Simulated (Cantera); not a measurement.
A closed system holds: 1 mol Ti(NMe₂)₄, 0.094 mol C₃H₈, 6.8 mol N₂, held at 4400 Pa.

Cantera equilibrium calculation (NASA polynomials, part measured and part estimated; ideal gas, pure solids and liquids). Candidate condensed phases: C, C₆H₆, C₇H₈, C₈H₁₈, Ti, TiC, TiN; 93 gas species. The feed counts by its element totals alone. TiN, TiC: taken at fixed stoichiometry. Condensed phases not in the tables: solid solutions among these carbides, nitrides and lower oxides. Kinetics and transport are ignored.

x: gas mole fraction; n: condensed amount in mol.

```csv
T (K),x H₂,x N₂,x HCN,x CH₄,x H,x HNC,n C(graphite),n TiN(s),n TiC(s)
1075,0.598,0.402,7.77e-6,0.000709,5.41e-8,1.91e-8,8.27,1.00,0
1125,0.598,0.402,1.50e-5,0.000454,1.64e-7,5.01e-8,8.27,1.00,0
1175,0.598,0.402,2.75e-5,0.000301,4.52e-7,1.21e-7,8.28,1.00,0
1225,0.598,0.401,4.79e-5,0.000207,1.15e-6,2.71e-7,8.28,1.00,0
1275,0.598,0.401,7.98e-5,0.000146,2.72e-6,5.70e-7,8.28,1.00,0
1325,0.598,0.401,0.000128,0.000106,6.03e-6,1.13e-6,8.28,1.00,0
1375,0.598,0.401,0.000198,7.84e-5,1.26e-5,2.14e-6,8.28,1.00,0
1425,0.598,0.401,0.000297,5.93e-5,2.52e-5,3.88e-6,8.27,1.00,0
1475,0.598,0.401,0.000433,4.58e-5,4.78e-5,6.73e-6,8.27,1.00,0
1525,0.598,0.401,(withheld),(withheld),(withheld),(withheld),8.27,1.00,0
1575,0.584,0.415,0.000861,2.73e-5,0.000151,1.83e-5,7.26,0,1.00
1625,0.584,0.415,(withheld),(withheld),(withheld),(withheld),7.26,0,1.00
1675,0.583,0.415,0.00157,1.80e-5,0.000423,4.40e-5,7.25,0,1.00
```

Question: Fill in the missing entries.

Answer: 
- 1625, x HCN: 0.00117
- 1625, x CH₄: 2.20e-5
- 1625, x H: 0.000257
- 1625, x HNC: 2.88e-5
- 1525, x HCN: 0.000616
- 1525, x CH₄: 3.59e-5
- 1525, x H: 8.72e-5
- 1525, x HNC: 1.13e-5
